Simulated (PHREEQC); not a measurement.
0.033 g of hydrous ferric oxide (600 m²/g; 0.2 weak and 0.005 strong sites per Fe, Dzombak-Morel constants, diffuse double layer) in 1 kg of water with 0.001 mol/kgw of an inert sodium salt and 2.1e-07 mol Na2HAsO4 and 4.9e-05 mol NaH2PO4, at 25 °C; the pH is set by adding NaOH or the inert anion's acid. O2 is buffered at 0.21 atm. No CO2 enters from the air. Nothing may precipitate in this run.

Base run: PHREEQC, ion-association model, wateq4f.dat. Each further column changes one thing. The table gives As sorbed (%).

```tsv
pH	base	no electrostatic term (-no_edl)	background salt from 0.001 to 0.0001 mol/kgw	oxide from 0.033 to 0.17 g/kgw	4.5e-05 mol/kgw NaAsO2 added
3	99.9	85.6	100.0	100.0	0.0
4.5	99.5	87.7	99.6	100.0	0.0
5.5	98.0	89.8	98.0	100.0	0.0
7	91.8	96.5	91.9	100.0	0.0
8.5	76.4	99.8	76.0	98.2	0.0
9.5	45.8	100.0	43.9	82.1	0.0
11	0.4	100.0	0.3	2.1	0.0
```

H3PO4, which wateq4f.dat lacks, is added to it with the constant of phreeqc.dat. The oxide is taken as insoluble; below pH 4 it would dissolve.
